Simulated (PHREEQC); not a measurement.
Part of a PHREEQC output (ion-association model, wateq4f.dat) (species under 1e-09 mol/kgw left out):

```
Initial solution 1.

-----------------------------Solution composition------------------------------

	Elements           Molality       Moles

	Cl                1.200e-04   1.200e-04
	Fe(2)             3.000e-05   3.000e-05
	K                 1.200e-04   1.200e-04
	Ni                7.000e-02   7.000e-02
	S(6)              7.003e-02   7.003e-02

----------------------------Description of solution----------------------------

                                       pH  =   6.041      Charge balance
                                       pe  =   4.000
                        Activity of water  =   0.998
                 Ionic strength (mol/kgw)  =   1.578e-01
                       Mass of water (kg)  =   1.000e+00
                 Total alkalinity (eq/kg)  =   2.868e-16
                       Temperature (°C)  =  25.00
                  Electrical balance (eq)  =   1.961e-13
 Percent error, 100*(Cat-|An|)/(Cat+|An|)  =   0.00
                               Iterations  =   7
                                  Total H  = 1.110124e+02
                                  Total O  = 5.578634e+01

----------------------------Distribution of species----------------------------

                                               Log       Log       Log    mole V
   Species          Molality    Activity  Molality  Activity     Gamma  cm³/mol

   H+              1.126e-06   9.089e-07    -5.948    -6.041    -0.093      0.00
   OH-             1.514e-08   1.099e-08    -7.820    -7.959    -0.139     (0)
   H2O             5.551e+01   9.981e-01     1.744    -0.001     0.000     18.07
Cl            1.200e-04
   Cl-             1.163e-04   8.493e-05    -3.934    -4.071    -0.137     (0)
   NiCl+           3.648e-06   2.762e-06    -5.438    -5.559    -0.121     (0)
Fe(2)         3.000e-05
   Fe+2            1.709e-05   6.001e-06    -4.767    -5.222    -0.455     (0)
   FeSO4           1.290e-05   1.338e-05    -4.889    -4.873     0.016     (0)
   FeOH+           2.764e-09   2.084e-09    -8.558    -8.681    -0.123     (0)
K             1.200e-04
   K+              1.106e-04   8.076e-05    -3.956    -4.093    -0.137     (0)
   KSO4-           9.355e-06   7.115e-06    -5.029    -5.148    -0.119     (0)
Ni            7.000e-02
   Ni+2            3.941e-02   1.295e-02    -1.404    -1.888    -0.483     (0)
   NiSO4           3.052e-02   3.165e-02    -1.515    -1.500     0.016     (0)
   Ni(SO4)2-2      6.487e-05   2.131e-05    -4.188    -4.671    -0.483     (0)
   NiCl+           3.648e-06   2.762e-06    -5.438    -5.559    -0.121     (0)
   NiOH+           2.592e-06   1.962e-06    -5.586    -5.707    -0.121     (0)
   Ni(OH)2         1.506e-09   1.561e-09    -8.822    -8.807     0.016     (0)
S(6)          7.003e-02
   SO4-2           3.935e-02   1.254e-02    -1.405    -1.902    -0.497     (0)
   NiSO4           3.052e-02   3.165e-02    -1.515    -1.500     0.016     (0)
   Ni(SO4)2-2      6.487e-05   2.131e-05    -4.188    -4.671    -0.483     (0)
   FeSO4           1.290e-05   1.338e-05    -4.889    -4.873     0.016     (0)
   KSO4-           9.355e-06   7.115e-06    -5.029    -5.148    -0.119     (0)
   HSO4-           1.487e-06   1.108e-06    -5.828    -5.955    -0.128     (0)

------------------------------Saturation indices-------------------------------

  Phase               SI** log IAP   log K(298 K,   1 atm)

  Bunsenite        -2.26     10.19   12.45  NiO
  H2(g)           -20.08    -23.23   -3.15  H2
  H2O(g)           -1.51     -0.00    1.51  H2O
  Melanterite      -4.92     -7.13   -2.21  FeSO4:7H2O
  Morenosite       -1.44     -3.80   -2.36  NiSO4:7H2O
  Ni(OH)2          -0.61     10.19   10.80  Ni(OH)2
  Ni4(OH)6SO4      -5.21     26.79   32.00  Ni4(OH)6SO4
  O2(g)           -43.02    -45.92   -2.89  O2
  Retgersite       -1.75     -3.79   -2.04  NiSO4:6H2O

**For a gas, SI = log10(fugacity). Fugacity = pressure * phi / 1 atm.
  For ideal gases, phi = 1.
```

Q: What share of the S does its main species hold, and what mean charge does dissolved S carry?

A: SO4-2 holds 56 % of the S; over all its species the charge per S is -1.13.

This is a speciation only: nothing precipitates in the calculation. Complexes and solids missing from the database can't appear. Rows of some solids may be left out of the saturation table. The pe isn't typed and stays at its default of 4, so the indices of metals, sulfur and redox gases mean little.
